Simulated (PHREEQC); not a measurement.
Consider water at 20 °C with 0.23 mol/kgw TMAH, 4.2e-05 mol/kgw Na2SiO3 and 0.012 mol/kgw Na2CO3. Closed to the air; pH follows from the charge balance.

Equilibrium calculation in PHREEQC: ion-association model, phreeqc.dat.

### Question
Give the saturation index SI = log(IAP/K) of Quartz (SiO2), Chalcedony (SiO2), SiO2(a) (SiO2), before anything precipitates. Which could form?

### Answer
Quartz -4.50; Chalcedony -4.95; SiO2(a) -5.80. All of them are undersaturated. (pH 13.37.)

(CH3)4N+ isn't in the database: it is added as a free cation with an ion size of 4 Å.
